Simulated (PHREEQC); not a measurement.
Part of a PHREEQC output (ion-association model, phreeqc.dat) (species under 1e-09 mol/kgw left out):

```
Initial solution 1.

-----------------------------Solution composition------------------------------

	Elements           Molality       Moles

	Cl                7.922e-02   7.922e-02
	Cu(2)             8.400e-04   8.400e-04
	S(6)              2.300e-04   2.300e-04

----------------------------Description of solution----------------------------

                                       pH  =   1.189      Charge balance
                                       pe  =   4.000
    Specific Conductance (µS/cm,  40°C)  = 38278
                        Density (g/cm³)  =   0.99371
                               Volume (L)  =   1.00931
                        Activity of water  =   0.997
                 Ionic strength (mol/kgw)  =   8.011e-02
                       Mass of water (kg)  =   1.000e+00
                 Total alkalinity (eq/kg)  =  -7.800e-02
                       Temperature (°C)  =  40.00
                  Electrical balance (eq)  =  -3.365e-16
 Percent error, 100*(Cat-|An|)/(Cat+|An|)  =  -0.00
                               Iterations  =   9
                                  Total H  = 1.110904e+02
                                  Total O  = 5.550714e+01

----------------------------Distribution of species----------------------------

                                               Log       Log       Log    mole V
   Species          Molality    Activity  Molality  Activity     Gamma  cm³/mol

   H+              7.781e-02   6.465e-02    -1.109    -1.189    -0.080      0.00
   H2O             5.551e+01   9.973e-01     1.744    -0.001     0.000     18.16
Cl            7.922e-02
   Cl-             7.909e-02   6.148e-02    -1.102    -1.211    -0.109     18.55
   CuCl+           1.262e-04   9.845e-05    -3.899    -4.007    -0.108     -2.24
   CuCl2           3.724e-06   3.794e-06    -5.429    -5.421     0.008     45.31
   CuCl3-          1.366e-09   1.066e-09    -8.864    -8.972    -0.108     (0)
Cu(2)         8.400e-04
   Cu+2            7.090e-04   2.956e-04    -3.149    -3.529    -0.380    -26.17
   CuCl+           1.262e-04   9.845e-05    -3.899    -4.007    -0.108     -2.24
   CuCl2           3.724e-06   3.794e-06    -5.429    -5.421     0.008     45.31
   CuSO4           1.084e-06   1.104e-06    -5.965    -5.957     0.008     14.62
   CuCl3-          1.366e-09   1.066e-09    -8.864    -8.972    -0.108     (0)
S(6)          2.300e-04
   HSO4-           1.866e-04   1.472e-04    -3.729    -3.832    -0.103     41.27
   SO4-2           4.233e-05   1.657e-05    -4.373    -4.781    -0.407     16.87
   CuSO4           1.084e-06   1.104e-06    -5.965    -5.957     0.008     14.62

------------------------------Saturation indices-------------------------------

  Phase               SI** log IAP   log K(313 K,   1 atm)

  H2(g)           -10.46    -13.59   -3.13  H2
  H2O(g)           -1.14     -0.00    1.14  H2O
  O2(g)           -57.61    -60.59   -2.98  O2

**For a gas, SI = log10(fugacity). Fugacity = pressure * phi / 1 atm.
  For ideal gases, phi = 1.
```

**Question.** What share of the Cu does its main species hold, and what mean charge does dissolved Cu carry?

**Answer.** Cu+2 holds 84 % of the Cu; over all its species the charge per Cu is 1.84.

This is a speciation only: nothing precipitates in the calculation. Away from 25 °C the constants follow the database's enthalpies or fits; those with neither stay at their 25 °C values. Rows of some solids may be left out of the saturation table. The pe isn't typed and stays at its default of 4, so the indices of metals, sulfur and redox gases mean little. Solids whose constants lack an enthalpy keep their 25 °C log K in the table.
